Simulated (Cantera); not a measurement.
An adiabatic, constant-pressure homogeneous reactor starts with C2H4 : O2 : N2 = 1 : 4 : 15 (molar parts), at 1800 K and 1.01 bar. Integrator tolerance rtol = 1e-08.

Detailed kinetics in Cantera: GRI-Mech 3.0 (53 species, 325 reactions). GRI-Mech 3.0 was tuned for natural gas; its chemistry of ethylene as a main component is partial and can be far from experiment.

What does this change do: initial temperature 1800 to 1350 K?


```tsv
quantity	before	after
time of steepest temperature rise	13.7 µs	79.6 µs
temperature at 0.100 s	2819 K	2646 K
equilibrium temperature	2819 K	2646 K
x(C2H4) at 0.100 s	<1e-12 (gas-phase equilibrium <1e-12)	<1e-12 (gas-phase equilibrium <1e-12)
x(O2) at 0.100 s	0.0526 (gas-phase equilibrium 0.0526)	0.0504 (gas-phase equilibrium 0.0504)
x(CH2O) at 0.100 s	1.23e-10 (gas-phase equilibrium 1.23e-10)	4.40e-11 (gas-phase equilibrium 4.40e-11)
x(N2O) at 0.100 s	9.64e-7 (gas-phase equilibrium 9.64e-7)	7.44e-7 (gas-phase equilibrium 7.44e-7)
x(NO2) at 0.100 s	6.00e-6 (gas-phase equilibrium 6.00e-6)	5.24e-6 (gas-phase equilibrium 5.24e-6)
```
